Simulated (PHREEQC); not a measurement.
PHREEQC input (ion-association model, wateq4f.dat):

```
SOLUTION 1
  temp 19
  units mol/kgw
  pH 7 charge
  Br 0.058
  Cs 0.058
END
```

Output (species under 1e-12 mol/kgw left out):

```
Initial solution 1.

-----------------------------Solution composition------------------------------

	Elements           Molality       Moles

	Br                5.800e-02   5.800e-02
	Cs                5.800e-02   5.800e-02

----------------------------Description of solution----------------------------

                                       pH  =   7.090      Charge balance
                                       pe  =   4.000
                        Activity of water  =   0.998
                 Ionic strength (mol/kgw)  =   5.800e-02
                       Mass of water (kg)  =   1.000e+00
                 Total alkalinity (eq/kg)  =  -3.335e-21
                       Temperature (°C)  =  19.00
                  Electrical balance (eq)  =   3.335e-21
 Percent error, 100*(Cat-|An|)/(Cat+|An|)  =   0.00
                               Iterations  =   4
                                  Total H  = 1.110124e+02
                                  Total O  = 5.550622e+01

----------------------------Distribution of species----------------------------

                                               Log       Log       Log    mole V
   Species          Molality    Activity  Molality  Activity     Gamma  cm³/mol

   H+              9.578e-08   8.131e-08    -7.019    -7.090    -0.071      0.00
   OH-             9.578e-08   7.691e-08    -7.019    -7.114    -0.095     (0)
   H2O             5.551e+01   9.980e-01     1.744    -0.001     0.000     18.04
Br            5.800e-02
   Br-             5.800e-02   4.723e-02    -1.237    -1.326    -0.089     (0)
Cs            5.800e-02
   Cs+             5.800e-02   4.723e-02    -1.237    -1.326    -0.089     (0)

------------------------------Saturation indices-------------------------------

  Phase               SI** log IAP   log K(292 K,   1 atm)

  H2(g)           -22.18    -25.30   -3.12  H2
  H2O(g)           -1.67     -0.00    1.67  H2O
  O2(g)           -40.91    -43.75   -2.85  O2

**For a gas, SI = log10(fugacity). Fugacity = pressure * phi / 1 atm.
  For ideal gases, phi = 1.
```

No solid was allowed to form. Species that the database lacks are ignored. Rows of some solids may be left out of the saturation table. The pe isn't typed and stays at its default of 4, so the indices of metals, sulfur and redox gases mean little.
